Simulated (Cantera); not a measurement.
Input: 1 mol SiC, 0.054 mol CO₂, 58 mol N₂, equilibrated at 10000 Pa.

Method: chemical equilibrium by Gibbs-energy minimisation in Cantera with the NASA 1993 tables (ideal gas, pure condensed phases). Candidate condensed phases: C, Si, SiC, SiO₂, Si₂N₂O, Si₃N₄; 34 gas species. Mutual solubility and eutectic melting of coexisting phases are not modelled. The tables' values for SiN are old estimates; treat these amounts as uncertain. The numbers say what is thermodynamically allowed, not how fast it happens.

log p: log10 of the partial pressure in bar; n: condensed amount in mol.

```
T (K)  log p N₂  log p CO  log p SiO  log p Si  n C(graphite)  n Si₂N₂O(s)  n Si₃N₄(s)  n SiC(s)
-----  --------  --------  ---------  --------  -------------  -----------  ----------  --------
1500      -1.00     -4.38      -7.17    -10.19           1.03       0.0843       0.277         0
1550      -1.00     -3.81        [?]       [?]              0       0.0179           0     0.964
1600      -1.00     -3.81      -5.86     -8.75              0       0.0175           0     0.964
1650      -1.00     -3.81      -5.35     -8.01              0       0.0163           0     0.965
1700      -1.00     -3.76        [?]       [?]              0            0         [?]     0.953
1750      -1.00     -3.80      -4.57     -6.77              0            0     0.00753     0.962
1800      -1.00     -3.85      -4.34     -6.23              0            0           0     0.973
1850      -1.00     -3.85      -4.34     -5.86              0            0           0     0.972
1900      -1.00     -3.85      -4.35     -5.51              0            0           0     0.972
1950      -1.00     -3.84      -4.37     -5.19              0            0           0     0.971
2000      -1.00     -3.83      -4.41     -4.89              0            0           0     0.968
2050      -1.00     -3.82      -4.48     -4.64              0            0           0     0.965
```

Question: What belongs in the gaps?

Answer: 
- 1550, log p SiO: -6.41
- 1550, log p Si: -9.53
- 1700, log p SiO: -4.90
- 1700, log p Si: -7.37
- 1700, n Si₃N₄(s): 0.0131
